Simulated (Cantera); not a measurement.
# HF + SO₂ + O₂ (abatement and gas-phase synthesis)

Input: 1 mol HF, 0.47 mol SO₂, 2 mol O₂, equilibrated at 723.15 K and 56.0 bar.

Cantera equilibrium calculation (NASA polynomials, part measured and part estimated; ideal gas, pure solids and liquids). Candidate condensed phases: H₂O, H₂SO₄, S; 43 gas species. The ideal-gas law is rough above about 30 bar. The numbers say what is thermodynamically allowed, not how fast it happens.

```yaml
x(O₂): 0.609
x(HF): 0.216
x(HSO₃F): 0.0846
x(SO₃): 0.0465
x(SO₂F₂): 0.0216
x(H₂O): 0.0122
x(H₂SO₄): 0.00939
x(H₂F₂): 0.000402
x(SO₂): 4.79e-5
gas_amount: 2.899 mol
log10 activity of H₂SO₄(l) (absent): -1.01
log10 activity of S(l) (absent): -25.71
```
